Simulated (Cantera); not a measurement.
Input (Python, Cantera):

```python
import numpy as np
import cantera as ct

gas = ct.Solution("gri30.yaml")
gas.TPX = 1500, 101325, {'C2H6': 0.013, 'O2': 0.035, 'N2': 1}
reactor = ct.IdealGasConstPressureReactor(gas, energy="off", clone=False)
net = ct.ReactorNet([reactor])
net.rtol, net.atol = 1e-08, 1e-18
show = ['C2H6', 'O2', 'NO', 'C2H4', 'CH2']
times = np.geomspace(2e-06, 300, 10)

steps = ct.SolutionArray(gas, extra=["t"])
rows = []
print(f"{'t/s':>10s}{'T/K':>9s}{'P/Pa':>11s}" + "".join(f"{s:>11s}" for s in show))
for t in times:
    while net.time < t:
        t_next = net.step()
        steps.append(gas.state, t=t_next)
    rows.append([np.interp(t, steps.t, y) for y in (steps.T, steps.P, *steps(*show).X.T)])
    print(f"{t:10.3e}{rows[-1][0]:9.1f}{rows[-1][1]:11.4g}" + "".join(f"{x:11.3e}" for x in rows[-1][2:]))
rate = np.gradient(steps.T, steps.t)
print("integrator steps:", len(steps.t))
if steps.T.max() > steps.T[0] + 200:
    print(f"time of steepest temperature rise: {steps.t[rate.argmax()]:.4e} s")
gas.TPX = 1500, 101325, {'C2H6': 0.013, 'O2': 0.035, 'N2': 1}
gas.equilibrate("TP")
print(f"equilibrium (TP): T = {gas.T:.1f} K  " + "  ".join(f"{s} {gas[s].X[0]:.3e}" for s in show))
```

Output:

```
       t/s      T/K       P/Pa       C2H6         O2         NO       C2H4        CH2
 2.000e-06   1500.0  1.013e+05  1.239e-02  3.340e-02  9.542e-17  1.162e-07  9.977e-11
 1.620e-05   1500.0  1.013e+05  1.222e-02  3.338e-02  4.252e-13  4.866e-05  3.360e-08
 1.312e-04   1500.0  1.013e+05  3.207e-03  2.885e-02  1.329e-08  5.660e-03  3.830e-06
 1.063e-03   1500.0  1.013e+05  3.845e-24  3.843e-04  1.110e-05  3.531e-21  1.273e-14
 8.607e-03   1500.0  1.013e+05  5.534e-24  3.943e-06  1.192e-05  1.255e-20  2.411e-15
 6.971e-02   1500.0  1.013e+05  3.515e-24  4.347e-08  1.112e-05  2.408e-20  9.135e-17
 5.646e-01   1500.0  1.013e+05  8.628e-25  4.954e-10  8.790e-06  2.059e-20  1.694e-18
 4.573e+00   1500.0  1.013e+05  2.759e-25  5.933e-11  4.779e-06  1.173e-20  5.014e-19
 3.704e+01   1500.0  1.013e+05  8.769e-25  3.630e-11  1.794e-06  8.991e-21  1.042e-18
 3.000e+02   1500.0  1.013e+05  9.183e-25  3.613e-11  9.564e-07  9.706e-21  9.574e-19
integrator steps: 2953
equilibrium (TP): T = 1500.0 K  C2H6 5.319e-25  O2 3.616e-11  NO 1.761e-08  C2H4 6.940e-21  CH2 6.948e-19
```

Cantera simulation using GRI-Mech 3.0 (53 species, 325 reactions); the numbers are that mechanism's predictions, not measurements. The temperature is held fixed by assumption; the heat of reaction is taken as removed at once.
